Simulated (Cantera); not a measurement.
A Cantera script and its output.

```python
import numpy as np
import cantera as ct

gas = ct.Solution("gri30.yaml")
gas.TPX = 1225, 100000, {'C2H4': 0.017, 'O2': 0.0021, 'N2': 1}
reactor = ct.IdealGasConstPressureReactor(gas, energy="off", clone=False)
net = ct.ReactorNet([reactor])
net.rtol, net.atol = 1e-08, 1e-18
show = ['C2H4', 'O2', 'H2O2', 'CH2CO', 'CH2O', 'CO']
times = np.geomspace(0.0004, 40, 12)

steps = ct.SolutionArray(gas, extra=["t"])
rows = []
print(f"{'t/s':>10s}{'T/K':>9s}{'P/Pa':>11s}" + "".join(f"{s:>11s}" for s in show))
for t in times:
    while net.time < t:
        t_next = net.step()
        steps.append(gas.state, t=t_next)
    rows.append([np.interp(t, steps.t, y) for y in (steps.T, steps.P, *steps(*show).X.T)])
    print(f"{t:10.3e}{rows[-1][0]:9.1f}{rows[-1][1]:11.4g}" + "".join(f"{x:11.3e}" for x in rows[-1][2:]))
rate = np.gradient(steps.T, steps.t)
print("integrator steps:", len(steps.t))
if steps.T.max() > steps.T[0] + 200:
    print(f"time of steepest temperature rise: {steps.t[rate.argmax()]:.4e} s")
gas.TPX = 1225, 100000, {'C2H4': 0.017, 'O2': 0.0021, 'N2': 1}
gas.equilibrate("TP")
print(f"equilibrium (TP): T = {gas.T:.1f} K  " + "  ".join(f"{s} {gas[s].X[0]:.3e}" for s in show))
```

Result:

```
       t/s      T/K       P/Pa       C2H4         O2       H2O2      CH2CO       CH2O         CO
 4.000e-04   1225.0      1e+05  1.668e-02  2.061e-03  4.308e-15  8.730e-09  4.117e-09  8.754e-09
 1.139e-03   1225.0      1e+05  1.612e-02  1.833e-03  8.866e-08  1.334e-04  6.842e-05  1.815e-04
 3.245e-03   1225.0      1e+05  1.358e-02  7.935e-04  2.503e-08  4.208e-04  1.052e-04  1.555e-03
 9.241e-03   1225.0      1e+05  1.184e-02  3.010e-04  3.384e-09  3.538e-04  4.290e-05  2.470e-03
 2.632e-02   1225.0      1e+05  1.022e-02  9.950e-05  6.889e-10  2.176e-04  1.223e-05  2.963e-03
 7.495e-02   1225.0      1e+05  8.432e-03  2.791e-05  1.647e-10  9.409e-05  2.683e-06  3.212e-03
 2.135e-01   1225.0      1e+05  6.549e-03  6.623e-06  3.054e-11  2.530e-05  4.943e-07  3.315e-03
 6.080e-01   1225.0      1e+05  4.694e-03  1.179e-06  3.789e-12  3.338e-06  6.923e-08  3.340e-03
 1.732e+00   1225.0      1e+05  2.874e-03  8.412e-08  2.067e-13  1.511e-07  3.930e-09  3.339e-03
 4.931e+00   1225.0      1e+05  1.683e-03  5.443e-10  1.073e-15  5.312e-08  8.858e-11  3.336e-03
 1.404e+01   1225.0      1e+05  1.453e-03  4.999e-15  1.057e-19  5.227e-08  6.619e-11  3.335e-03
 4.000e+01   1225.0      1e+05  1.426e-03  9.526e-20  8.293e-20  5.127e-08  6.825e-11  3.335e-03
integrator steps: 1915
equilibrium (TP): T = 1225.0 K  C2H4 3.322e-04  O2 2.164e-30  H2O2 4.204e-32  CH2CO 1.056e-09  CH2O 2.721e-11  CO 4.058e-03
```

Model: GRI-Mech 3.0 (53 species, 325 reactions), integrated in Cantera. GRI-Mech 3.0 was tuned for natural gas; its chemistry of ethylene as a main component is partial and can be far from experiment. GRI-Mech 3.0 stops at C3 and has no aromatics, soot or wall deposition, so with more carbon than oxygen in the feed, carbon stays in small species such as C2H2 where larger ones or solid carbon would form.
